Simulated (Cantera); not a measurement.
An adiabatic, constant-volume homogeneous reactor starts with C2H4 : O2 : N2 = 1 : 6.67 : 25.1 (molar parts), at 1000 K and 1.01 bar. Integrator tolerance rtol = 1e-08.

Computed with Cantera and GRI-Mech 3.0 (53 species, 325 reactions). GRI-Mech 3.0 was tuned for natural gas; its chemistry of ethylene as a main component is partial and can be far from experiment.

Problem. What does this change do: O2 6.67 to 2.2 parts?

Solution. 
```json
[
 {"quantity": "time of steepest temperature rise", "before": "0.125 s", "after": "0.500 s"},
 {"quantity": "temperature at 9.00 s", "before": "2303 K", "after": "2100 K"},
 {"quantity": "equilibrium temperature", "before": "2303 K", "after": "2100 K"},
 {"quantity": "x(C2H4) at 9.00 s", "before": "<1e-12 (gas-phase equilibrium <1e-12)", "after": "<1e-12 (gas-phase equilibrium <1e-12)"},
 {"quantity": "x(O2) at 9.00 s", "before": "0.106 (gas-phase equilibrium 0.106)", "after": "2.05e-6 (gas-phase equilibrium 2.05e-6)"},
 {"quantity": "x(O) at 9.00 s", "before": "0.00108 (gas-phase equilibrium 0.00108)", "after": "1.35e-6 (gas-phase equilibrium 1.35e-6)"},
 {"quantity": "x(H2) at 9.00 s", "before": "0.000250 (gas-phase equilibrium 0.000250)", "after": "0.0150 (gas-phase equilibrium 0.0150)"},
 {"quantity": "x(C2H2) at 9.00 s", "before": "<1e-12 (gas-phase equilibrium <1e-12)", "after": "<1e-12 (gas-phase equilibrium <1e-12)"},
 {"quantity": "x(HCO) at 9.00 s", "before": "6.64e-11 (gas-phase equilibrium 6.64e-11)", "after": "6.49e-9 (gas-phase equilibrium 6.49e-9)"}
]
```
